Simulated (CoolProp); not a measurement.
The fluid at 298.15 K and 0.00918 MPa (gas) is heated at constant pressure to 356.2 K. The same conditions are run with several fluids, on thermodynamics alone (safety and materials aside).

Values from CoolProp's reference Helmholtz-energy equation of state of each fluid (methanol: de Reuck 1993; R143a: Lemmon and Jacobsen 2000; R134a: Tillner-Roth 1994; R1234ze(Z): Akasaka 2019; R245fa: Akasaka 2015).

```json
[
 {"fluid": "methanol", "heat (kJ/kg)": "87.7", "final density (kg/m³)": "0.0995"},
 {"fluid": "R143a", "heat (kJ/kg)": "57.4", "final density (kg/m³)": "0.261"},
 {"fluid": "R134a", "heat (kJ/kg)": "51.4", "final density (kg/m³)": "0.317"},
 {"fluid": "R1234ze(Z)", "heat (kJ/kg)": "51.1", "final density (kg/m³)": "0.354"},
 {"fluid": "R245fa", "heat (kJ/kg)": "53.1", "final density (kg/m³)": "0.416"}
]
```
